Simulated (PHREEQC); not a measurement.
Make-up at 6.8 °C: 0.04 mol H3AsO3, 0.016 mol HCl and 0.063 mol NaCl per kg of water. Closed to the air; pH follows from the charge balance.

Equilibrium calculation in PHREEQC: ion-association model, wateq4f.dat.

This is a speciation only: nothing precipitates in the calculation.

Question: Predict the pH.

Answer: pH 1.88.

Species that the database lacks are ignored. Constants without temperature data keep their 25 °C values here.
